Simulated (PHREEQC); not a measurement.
PHREEQC input (ion-association model, wateq4f.dat):

```
SOLUTION 1
  temp 17
  units mmol/kgw
  pH 7 charge
  F 42.9
  K 2.5
  Si 6.5
  N(-3) 13
END
```

Output (species under 1e-12 mol/kgw left out):

```
Initial solution 1.

-----------------------------Solution composition------------------------------

	Elements           Molality       Moles

	F                 4.290e-02   4.290e-02
	K                 2.500e-03   2.500e-03
	N(-3)             1.300e-02   1.300e-02
	Si                6.500e-03   6.500e-03

----------------------------Description of solution----------------------------

                                       pH  =   3.405      Charge balance
                                       pe  =   4.000
                        Activity of water  =   1.000
                 Ionic strength (mol/kgw)  =   2.233e-02
                       Mass of water (kg)  =   1.000e+00
                 Total alkalinity (eq/kg)  =  -2.740e-02
                       Temperature (°C)  =  17.00
                  Electrical balance (eq)  =   7.216e-13
 Percent error, 100*(Cat-|An|)/(Cat+|An|)  =   0.00
                               Iterations  =  11
                                  Total H  = 1.110668e+02
                                  Total O  = 5.550668e+01

----------------------------Distribution of species----------------------------

                                               Log       Log       Log    mole V
   Species          Molality    Activity  Molality  Activity     Gamma  cm³/mol

   H+              4.436e-04   3.934e-04    -3.353    -3.405    -0.052      0.00
   OH-             1.568e-11   1.353e-11   -10.805   -10.869    -0.064     (0)
   H2O             5.551e+01   9.995e-01     1.744    -0.000     0.000     18.04
F             4.290e-02
   SiF6-2          6.385e-03   3.660e-03    -2.195    -2.437    -0.242     (0)
   F-              3.158e-03   2.724e-03    -2.501    -2.565    -0.064     (0)
   HF              1.388e-03   1.395e-03    -2.858    -2.855     0.002     (0)
   HF2-            1.576e-05   1.359e-05    -4.802    -4.867    -0.064     (0)
   H2F2            6.696e-06   6.731e-06    -5.174    -5.172     0.002     (0)
K             2.500e-03
   K+              2.500e-03   2.158e-03    -2.602    -2.666    -0.064     (0)
N(-3)         1.300e-02
   NH4+            1.300e-02   1.127e-02    -1.886    -1.948    -0.062     (0)
   NH3             9.129e-09   9.129e-09    -8.040    -8.040     0.000     (0)
Si            6.500e-03
   SiF6-2          6.385e-03   3.660e-03    -2.195    -2.437    -0.242     (0)
   H4SiO4          1.151e-04   1.157e-04    -3.939    -3.937     0.002     (0)
   H3SiO4-         3.740e-11   3.235e-11   -10.427   -10.490    -0.063     (0)

------------------------------Saturation indices-------------------------------

  Phase               SI** log IAP   log K(290 K,   1 atm)

  Chalcedony       -0.29     -3.94   -3.65  SiO2
  Cristobalite     -0.24     -3.94   -3.70  SiO2
  H2(g)           -14.81    -17.92   -3.11  H2
  H2O(g)           -1.72     -0.00    1.72  H2O
  NH3(g)           -9.97     -8.04    1.94  NH3
  O2(g)           -56.35    -59.18   -2.83  O2
  Quartz            0.17     -3.94   -4.10  SiO2
  Silicagel        -0.83     -3.94   -3.11  SiO2
  SiO2(a)          -1.16     -3.94   -2.78  SiO2

**For a gas, SI = log10(fugacity). Fugacity = pressure * phi / 1 atm.
  For ideal gases, phi = 1.
```

No solid was allowed to form. The solution is supersaturated, for example in Quartz (slow to form), so a real one may precipitate; this is no full list. SiF6-2 is the database's only silicon fluoride. Rows of some solids may be left out of the saturation table. The pe isn't typed and stays at its default of 4, so the indices of metals, sulfur and redox gases mean little. Solids whose constants lack an enthalpy keep their 25 °C log K in the table.
